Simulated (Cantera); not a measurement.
An isothermal, constant-pressure homogeneous reactor starts with CH4 : CO2 : N2 = 1 : 0.45 : 0.11 (molar parts), at 1750 K and 18.8 atm.

Detailed kinetics in Cantera: GRI-Mech 3.0 (53 species, 325 reactions). GRI-Mech 3.0 stops at C3 and has no aromatics, soot or wall deposition, so with more carbon than oxygen in the feed, carbon stays in small species such as C2H2 where larger ones or solid carbon would form. The pressure lies above the range GRI-Mech 3.0 was tuned for (to about 10 atm).

**Question.** Predict: x(CH4) at 9.00 s; x(CO2) at 9.00 s; x(CH2) at 9.00 s; x(CH2CO) at 9.00 s; x(CO) at 9.00 s; x(HCO) at 9.00 s.

**Answer.** 
```
Item                                                 Result
------------------  ---------------------------------------
x(CH4) at 9.00 s       0.103 (gas-phase equilibrium 0.0968)
x(CO2) at 9.00 s    7.79e-6 (gas-phase equilibrium 8.53e-6)
x(CH2) at 9.00 s    1.37e-8 (gas-phase equilibrium 1.27e-8)
x(CH2CO) at 9.00 s  7.55e-6 (gas-phase equilibrium 7.01e-6)
x(CO) at 9.00 s         0.333 (gas-phase equilibrium 0.331)
x(HCO) at 9.00 s    1.60e-7 (gas-phase equilibrium 1.59e-7)
```
